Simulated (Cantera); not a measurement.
Source: NASA polynomial tables (part measured, part estimated), evaluated in Cantera. Values are per mole of reaction as written; species without (g) are pure solids or liquids, kept so even where they would boil at 1 bar.

SF6(g) + N2(g) + Mg(g) = MgS + 2 NF3(g), with ΔH° = 464.3 kJ and ΔS° = -59.8 J/K at 300 K.

Q: How far is the shortcut ΔG° ≈ ΔH°(300 K) − T·ΔS°(300 K) from the full temperature-dependent value at 648, 848, 1048, 1248, 1448, 1648, 1848, 2048, 2248 K?

A: 
```json
[
 {"T (K)": "648", "shortcut (kJ)": "503.0", "full (kJ)": "502.2", "difference (kJ)": "0.9", "difference in log10 K": "-0.07"},
 {"T (K)": "848", "shortcut (kJ)": "515.0", "full (kJ)": "512.9", "difference (kJ)": "2.1", "difference in log10 K": "-0.13"},
 {"T (K)": "1048", "shortcut (kJ)": "527.0", "full (kJ)": "523.3", "difference (kJ)": "3.7", "difference in log10 K": "-0.19"},
 {"T (K)": "1248", "shortcut (kJ)": "538.9", "full (kJ)": "533.2", "difference (kJ)": "5.7", "difference in log10 K": "-0.24"},
 {"T (K)": "1448", "shortcut (kJ)": "550.9", "full (kJ)": "542.8", "difference (kJ)": "8.1", "difference in log10 K": "-0.29"},
 {"T (K)": "1648", "shortcut (kJ)": "562.9", "full (kJ)": "552.1", "difference (kJ)": "10.8", "difference in log10 K": "-0.34"},
 {"T (K)": "1848", "shortcut (kJ)": "574.8", "full (kJ)": "561.1", "difference (kJ)": "13.8", "difference in log10 K": "-0.39"},
 {"T (K)": "2048", "shortcut (kJ)": "586.8", "full (kJ)": "569.7", "difference (kJ)": "17.1", "difference in log10 K": "-0.44"},
 {"T (K)": "2248", "shortcut (kJ)": "598.8", "full (kJ)": "578.0", "difference (kJ)": "20.7", "difference in log10 K": "-0.48"}
]
```
The shortcut ignores the heat-capacity change of the reaction.
